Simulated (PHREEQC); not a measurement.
**Copper plating or etch bath: an equilibrium model**

Solution (25 °C): 0.014 mol Cu(BF4)2, 0.05 mol H2SO4 and 0.049 mol NaCl per kg of water. Closed to the air; pH follows from the charge balance.

The numbers come from PHREEQC with the ion-association model, wateq4f.dat.

Task: Give the saturation index SI = log(IAP/K) of Halite (NaCl), Mirabilite (Na2SO4:10H2O), before anything precipitates. Which could form?

Result: Halite -4.47; Mirabilite -4.13. All of them are undersaturated. (pH 1.27.)

Real BF4- forms and hydrolyses slowly; the run takes it at equilibrium.
